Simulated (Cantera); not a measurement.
Standard-state values (1 bar) from the NASA 1993 polynomials, evaluated with Cantera. Values are per mole of reaction as written; species without (g) are pure solids or liquids, kept so even where they would boil at 1 bar.

Task: Between 300 and 2848 K, where is each reaction favourable under standard conditions?
- Al₂O₃ + 2 NH₃(g) = 3 H₂O(g) + 2 Al(g) + N₂(g)
- Al₂O(g) + 2 OH(g) = H₂(g) + Al₂O₃

Result: 
- Al₂O₃ + 2 NH₃(g) = 3 H₂O(g) + 2 Al(g) + N₂(g): ΔG° is 1506 kJ at 300 K and -38 kJ at 2848 K; it changes sign between 2748 and 2848 K. ΔH° is 1462 kJ and ΔS° 527 J/K at 2848 K.
- Al₂O(g) + 2 OH(g) = H₂(g) + Al₂O₃: ΔG° is -1478 kJ at 300 K and -482 kJ at 2848 K; it stays negative (K > 1). ΔH° is -1383 kJ and ΔS° -317 J/K at 2848 K.
